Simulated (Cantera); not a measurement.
A freely propagating, adiabatic, planar premixed flame of 21.7 % CO, 1.02 % H2, 2.61 % CH4, 13.8 % O2, 60.8 % N2, equivalence ratio 1.2, unburnt at 375 K and 4.10 bar; mixture-averaged transport, grid criteria slope 0.08 and curve 0.16, no radiation.

Computed with Cantera and GRI-Mech 3.0 (53 species, 325 reactions). Burning velocities carry a grid error of a few per cent, more on coarse grids.

x: mole fraction of selected species; z is measured from the peak of heat release.

```tsv
z (mm)	T (K)	u (m/s)	x CO	x H2	x CH4	x H2O2	x C2H2	x CH2CO
-0.351	375	0.561	0.217	0.0102	0.0261	<1e-8	<1e-8	<1e-8
-0.234	375	0.562	0.217	0.0101	0.0261	1.16e-7	<1e-8	<1e-8
-0.176	377	0.564	0.217	0.0101	0.0260	7.35e-7	<1e-8	<1e-8
-0.117	391	0.585	0.217	0.00986	0.0258	7.46e-6	<1e-8	3.06e-8
-0.0585	614	0.918	0.210	0.00938	0.0219	8.44e-5	(withheld)	1.88e-6
-0.0293	1021	1.52	0.193	0.00902	0.0139	7.47e-5	(withheld)	8.88e-6
0	1462	2.14	0.166	0.00782	0.00361	5.16e-6	(withheld)	8.32e-6
0.0293	1704	2.46	0.133	0.00575	0.000218	1.08e-6	(withheld)	8.38e-7
0.0585	1829	2.60	0.109	0.00524	6.22e-6	6.98e-7	<1e-8	2.73e-8
0.117	1964	2.76	0.0898	0.00540	<1e-8	4.06e-7	<1e-8	<1e-8
0.234	2084	2.90	0.0794	0.00495	<1e-8	2.32e-7	<1e-8	<1e-8
0.468	2177	3.01	0.0718	0.00427	<1e-8	1.35e-7	<1e-8	<1e-8
0.936	2241	3.09	0.0656	0.00376	<1e-8	7.72e-8	<1e-8	<1e-8
```

### Question
Complete the blanks.

### Answer

- -0.0585, x C2H2: 2.96e-8
- -0.0293, x C2H2: 1.32e-7
- 0, x C2H2: 3.80e-7
- 0.0293, x C2H2: 5.62e-8
